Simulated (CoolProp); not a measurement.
Properties of CF3OCH3 (HFE-143m) along the isotherm 390.1 K.

The numbers come from the reference Helmholtz-energy equation of state, Akasaka 2012 in CoolProp.

```tsv
p (MPa)	phase	cv (kJ/(kg K))	speed of sound (m/s)	expansivity (1/kK)
0.8	gas	1.011	175.9	3.368
1.6	gas	1.035	163.0	4.590
2.4	gas	1.061	148.2	6.707
3.2	gas	1.096	130.7	11.41
4	supercritical	1.158	109.4	30.71
4.8	supercritical	1.195	116.9	50.57
5.6	supercritical	1.138	166.0	17.70
6.4	supercritical	1.118	199.2	11.57
7.2	supercritical	1.109	224.4	8.991
```
